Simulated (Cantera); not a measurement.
A closed system holds: 1 mol Fe, 0.18 mol NH₃, a varied amount of CO, equilibrated at 1323.15 K and 66.0 Pa.

These are equilibrium values from Cantera (NASA tables, ideal gas, pure condensed phases), not measurements of a reactor. Candidate condensed phases: C, C₆H₆, C₇H₈, C₈H₁₈, Fe, Fe(CO)₅, FeO, Fe(OH)₂, Fe(OH)₃, Fe₂O₃, Fe₃O₄, H₂O; 140 gas species. Rates play no part.

**Question.** At 7.6 mol CO, list the 4 most abundant gas species with their mole fractions, and the condensed phases.

**Answer.** CO 0.955, H₂ 0.0339, N₂ 0.0113, H 1.14e-5. Condensed: Fe(γ).
